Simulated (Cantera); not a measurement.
Standard-state values (1 bar) from the NASA 1993 polynomials, evaluated with Cantera. Values are per mole of reaction as written; species without (g) are pure solids or liquids, kept so even where they would boil at 1 bar.

H2O(g) + Li(g) ⇌ LiOH + H(g)

```csv
T (K),ΔH° (kJ),ΔS° (J/K),ΔG° (kJ),log10 K,condensed phases
300,-184.4,-169.9,-133.4,23.23,LiOH(s)
1148,-132.2,-97.2,-20.6,0.94,LiOH(l)
1248,…,…,…,…,LiOH(l)
1348,…,…,…,…,LiOH(l)
1448,…,…,…,…,LiOH(l)
1548,-115.6,-84.7,15.6,-0.53,LiOH(l)
1648,-111.7,-82.3,23.9,-0.76,LiOH(l)
1748,-107.9,-80.1,32.0,-0.96,LiOH(l)
1848,-104.2,-78.0,39.9,-1.13,LiOH(l)
1948,-100.6,-76.1,47.6,-1.28,LiOH(l)
2048,-97.1,-74.3,55.2,-1.41,LiOH(l)
```

What belongs in the gaps?


- 1248, ΔH° (kJ): -127.9
- 1248, ΔS° (J/K): -93.6
- 1248, ΔG° (kJ): -11.1
- 1248, log10 K: 0.46
- 1348, ΔH° (kJ): -123.7
- 1348, ΔS° (J/K): -90.3
- 1348, ΔG° (kJ): -1.9
- 1348, log10 K: 0.07
- 1448, ΔH° (kJ): -119.6
- 1448, ΔS° (J/K): -87.4
- 1448, ΔG° (kJ): 7.0
- 1448, log10 K: -0.25
